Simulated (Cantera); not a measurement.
Cantera run, input and output.

```python
import numpy as np
import cantera as ct

gas = ct.Solution("gri30.yaml")
gas.TPX = 648, 880000, {'C2H6': 1, 'O2': 1.94, 'N2': 7.31}
inlet = ct.Reservoir(gas, clone=True)
gas.equilibrate("HP")  # start burning
reactor = ct.IdealGasConstPressureReactor(gas, energy="on", clone=False)
exhaust = ct.Reservoir(gas, clone=True)
tau = [0.12, 0.033, 0.0089, 0.0024, 0.00066, 0.00018, 5e-05, 1.4e-05, 3.7e-06][0]
for a, b in ((inlet, reactor), (reactor, exhaust)):
    ct.MassFlowController(a, b, mdot=lambda t: reactor.mass / tau)
net = ct.ReactorNet([reactor])
show = ['C2H6', 'O2', 'C2H2', 'OH', 'CH2O', 'H2O2']

rows = []
print(f"{'tau/s':>10s}{'T/K':>9s}" + "".join(f"{s:>11s}" for s in show))
for tau in [0.12, 0.033, 0.0089, 0.0024, 0.00066, 0.00018, 5e-05, 1.4e-05, 3.7e-06]:
    net.initial_time = 0.0
    net.advance(30 * tau)
    before = gas.X
    net.advance(40 * tau)
    drift = np.max(np.abs(gas.X - before) / (gas.X + 1e-9))
    rows.append([gas.T, *gas[show].X, drift])
    print(f"{tau:10.3e}{gas.T:9.1f}" + "".join(f"{x:11.3e}" for x in gas[show].X))
```

It prints:

```
     tau/s      T/K       C2H6         O2       C2H2         OH       CH2O       H2O2
 1.200e-01   2016.6  7.911e-07  4.229e-05  9.055e-04  2.556e-05  1.194e-06  1.924e-09
 3.300e-02   2026.6  2.948e-06  1.389e-04  2.689e-03  3.160e-05  3.023e-06  6.423e-09
 8.900e-03   2037.8  1.003e-05  4.423e-04  5.624e-03  4.321e-05  7.674e-06  2.189e-08
 2.400e-03   2042.0  3.249e-05  1.326e-03  8.824e-03  6.281e-05  1.921e-05  7.414e-08
 6.600e-04   2025.8  1.070e-04  3.644e-03  1.129e-02  9.161e-05  4.594e-05  2.500e-07
 1.800e-04   1961.6  4.207e-04  9.939e-03  1.250e-02  1.213e-04  1.149e-04  9.149e-07
 5.000e-05    648.0  9.756e-02  1.893e-01 -8.338e-17  1.388e-25 -9.270e-17 -2.959e-17
 1.400e-05    648.0  9.756e-02  1.893e-01  5.306e-21  4.316e-26  5.915e-21  1.883e-21
 3.700e-06    648.0  9.756e-02  1.893e-01  3.352e-22  1.358e-26  3.749e-22  1.190e-22
```

Cantera simulation using GRI-Mech 3.0 (53 species, 325 reactions); the numbers are that mechanism's predictions, not measurements.
